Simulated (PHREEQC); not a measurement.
Part of a PHREEQC output (ion-association model, wateq4f.dat) (species under 1e-09 mol/kgw left out):

```
Initial solution 1.

-----------------------------Solution composition------------------------------

	Elements           Molality       Moles

	N(5)              4.800e-04   4.800e-04
	Na                4.300e-02   4.300e-02
	Ni                2.400e-04   2.400e-04

----------------------------Description of solution----------------------------

                                       pH  =  12.541      Charge balance
                                       pe  =   4.000
                        Activity of water  =   0.999
                 Ionic strength (mol/kgw)  =   4.300e-02
                       Mass of water (kg)  =   1.000e+00
                 Total alkalinity (eq/kg)  =   4.300e-02
                       Temperature (°C)  =  25.00
                  Electrical balance (eq)  =  -3.190e-14
 Percent error, 100*(Cat-|An|)/(Cat+|An|)  =  -0.00
                               Iterations  =  15
                                  Total H  = 1.110554e+02
                                  Total O  = 5.555066e+01

----------------------------Distribution of species----------------------------

                                               Log       Log       Log    mole V
   Species          Molality    Activity  Molality  Activity     Gamma  cm³/mol

   OH-             4.229e-02   3.474e-02    -1.374    -1.459    -0.085     (0)
   H2O             5.551e+01   9.985e-01     1.744    -0.001     0.000     18.07
N(5)          4.800e-04
   NO3-            4.800e-04   3.921e-04    -3.319    -3.407    -0.088     (0)
Na            4.300e-02
   Na+             4.300e-02   3.577e-02    -1.367    -1.446    -0.080     (0)
Ni            2.400e-04
   Ni(OH)3-        2.344e-04   1.945e-04    -3.630    -3.711    -0.081     (0)
   Ni(OH)2         5.551e-06   5.607e-06    -5.256    -5.251     0.004     (0)
   NiOH+           2.688e-09   2.230e-09    -8.571    -8.652    -0.081     (0)

------------------------------Saturation indices-------------------------------

  Phase               SI** log IAP   log K(298 K,   1 atm)

  Bunsenite         1.30     13.75   12.45  NiO
  H2(g)           -33.08    -36.23   -3.15  H2
  H2O(g)           -1.51     -0.00    1.51  H2O
  Ni(OH)2           2.95     13.75   10.80  Ni(OH)2
  O2(g)           -17.03    -19.92   -2.89  O2

**For a gas, SI = log10(fugacity). Fugacity = pressure * phi / 1 atm.
  For ideal gases, phi = 1.
```

Task: What share of the Ni does its main species hold, and what mean charge does dissolved Ni carry?

Result: Ni(OH)3- holds 98 % of the Ni; over all its species the charge per Ni is -0.98.

This is a speciation only: nothing precipitates in the calculation. The solution is supersaturated, for example in Ni(OH)2, so a real one may precipitate; this is no full list. Rows of some solids may be left out of the saturation table. The pe isn't typed and stays at its default of 4, so the indices of metals, sulfur and redox gases mean little.
